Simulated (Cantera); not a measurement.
## Equilibrium for silicon carbide growth: (CH3)2SiCl2 + H2

Charge: 1 mol (CH3)2SiCl2, a varied amount of H2, at 0.00320 bar.

These are equilibrium values from Cantera (NASA tables, ideal gas, pure condensed phases), not measurements of a reactor. Candidate condensed phases: C, C6H6, C7H8, C8H18, Si, SiC; 109 gas species. The feed counts by its element totals alone. The tables' values for SiCl3 are old estimates. Kinetics and transport are ignored.

Stable condensed phases:

```
T in K \ n(H2) in mol
         8.5  15  27  48  86 150 270 490 870
   2298    A   B   B   B   B   B   C   C   C
   2248    A   A   B   B   B   B   B   C   C
   2198    A   A   A   A   B   B   B   C   C
   2148    A   A   A   A   A   B   B   B   C
   2098    A   A   A   A   A   A   B   B   C
   2048    A   A   A   A   A   A   A   A   B
   1998    A   A   A   A   A   A   A   A   A
   1948    A   A   A   A   A   A   A   A   A
   1898    A   A   A   A   A   A   A   A   A
   1848    A   A   A   A   A   A   A   A   A
   1798    A   A   A   A   A   A   A   A   A
   1748    A   A   A   A   A   A   A   A   A
```

A: C + SiC; B: C; C: gas only.
